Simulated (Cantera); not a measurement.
Dilute partial oxidation

A perfectly stirred reactor is fed with 1.35 % C₂H₄, 2.03 % O₂, 96.6 % N₂, equivalence ratio 2.0, at 71000 Pa; it is held at 1325 K, and followed from long to short residence time.

Detailed kinetics in Cantera: GRI-Mech 3.0 (53 species, 325 reactions). GRI-Mech 3.0 was tuned for natural gas; its chemistry of ethylene as a main component is partial and can be far from experiment. The temperature is held fixed by assumption; the heat of reaction is taken as removed at once.

```json
[
 {"τ (s)": "3.9", "x C₂H₄": "0.000159", "x O₂": "0.000275", "x CH₂CO": "1.48e-5", "x O": "1.02e-8", "x NO₂": "2.59e-12"},
 {"τ (s)": "1.4", "x C₂H₄": "0.000227", "x O₂": "0.000430", "x CH₂CO": "1.99e-5", "x O": "2.72e-8", "x NO₂": "5.53e-12"},
 {"τ (s)": "0.49", "x C₂H₄": "0.000336", "x O₂": "0.000675", "x CH₂CO": "2.65e-5", "x O": "7.42e-8", "x NO₂": "1.15e-11"},
 {"τ (s)": "0.17", "x C₂H₄": "0.000510", "x O₂": "0.00107", "x CH₂CO": "3.61e-5", "x O": "2.02e-7", "x NO₂": "2.31e-11"},
 {"τ (s)": "0.060", "x C₂H₄": "0.000781", "x O₂": "0.00168", "x CH₂CO": "5.25e-5", "x O": "5.27e-7", "x NO₂": "4.35e-11"},
 {"τ (s)": "0.021", "x C₂H₄": "0.00121", "x O₂": "0.00265", "x CH₂CO": "8.46e-5", "x O": "1.31e-6", "x NO₂": "7.94e-11"},
 {"τ (s)": "0.0075", "x C₂H₄": "0.00188", "x O₂": "0.00413", "x CH₂CO": "0.000147", "x O": "2.90e-6", "x NO₂": "1.35e-10"},
 {"τ (s)": "0.0026", "x C₂H₄": "0.00297", "x O₂": "0.00633", "x CH₂CO": "0.000266", "x O": "5.81e-6", "x NO₂": "2.09e-10"},
 {"τ (s)": "0.00093", "x C₂H₄": "0.00455", "x O₂": "0.00910", "x CH₂CO": "0.000448", "x O": "1.01e-5", "x NO₂": "2.76e-10"},
 {"τ (s)": "0.00033", "x C₂H₄": "0.00668", "x O₂": "0.0124", "x CH₂CO": "0.000658", "x O": "1.60e-5", "x NO₂": "2.93e-10"}
]
```
x: mole fraction; the columns are a selection and need not sum to one.
